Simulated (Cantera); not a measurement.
A Cantera script and what it prints.

```python
import numpy as np
import cantera as ct

gas_names = """
    C CN CO CO2 C2 CCN CNC C2N2 C2O C3 C3O2 C4 C4N2 C5 N NCO NO NO2 NO3 N2 N2O O O2 O3 Si SiC SiC2 SiN
    SiO SiO2 Si2 Si2C Si2N Si3
""".split()
cond_names = """
    C(gr) Si(cr) Si(L) SiC(b) SiO2(Lqz) SiO2(hqz) SiO2(L) Si2N2O(s) Si3N4(a)
""".split()


# ... load() reads the species with a 1 bar reference pressure and builds the phases ...
atoms = {
    'SiC': {'Si': 1, 'C': 1},
    'CO2': {'C': 1, 'O': 2},
    'N2': {'N': 2},
}
top_T = {'C(gr)': 4500, 'SiC(b)': 3050, 'Si2N2O(s)': 2100, 'Si3N4(a)': 2400}  # K; cautious upper limits of use, not melting points


# ... equilibrate(T, P, feed) seeds the gas with the atoms and calls Mixture.equilibrate('TP', solver="vcs", rtol=1e-11, max_steps=5000) ...
results = []
feed = {'SiC': 1, 'CO2': 0.44, 'N2': 360}  # mol
T = 1948.15  # K
P = 0.18  # Pa
mix = equilibrate(T, P, feed)
results.append((T, P, feed, dict(zip(mix.species_names, mix.species_moles))))
print(gas.report(threshold=0.001))
for i in range(1, mix.n_phases):
    print(f"{mix.phase(i).name:16s} {mix.phase_moles(i):12.5e} mol")
```

Output:

```
       temperature   1948.2 K
          pressure   0.18 Pa
           density   3.1133e-07 kg/m^3
  mean mol. weight   28.016 kg/kmol
   phase of matter   gas

                          1 kg             1 kmol
                     ---------------   ---------------
          enthalpy        1.9728e+06         5.527e+07  J
   internal energy        1.3946e+06        3.9072e+07  J
           entropy             12897        3.6131e+05  J/K
    Gibbs function       -2.3152e+07       -6.4862e+08  J
 heat capacity c_p            1280.6             35876  J/K
 heat capacity c_v            983.79             27562  J/K

                      mass frac. Y      mole frac. X     chem. pot. / RT
                     ---------------   ---------------   ---------------
                CO         0.0024309         0.0024314           -53.684
                N2           0.99452           0.99459           -40.086
                Si         0.0026815         0.0026749           -14.219
     [  +31 minor]        0.00036772        0.00030856

C(gr)             4.14110e-01 mol
Si(L)             0.00000e+00 mol
SiC(b)            0.00000e+00 mol
SiO2(L)           0.00000e+00 mol
Si2N2O(s)         0.00000e+00 mol
Si3N4(a)          0.00000e+00 mol
```

Equilibrium computed with Cantera from the NASA thermochemical tables; the gas is ideal and each condensed phase is pure.
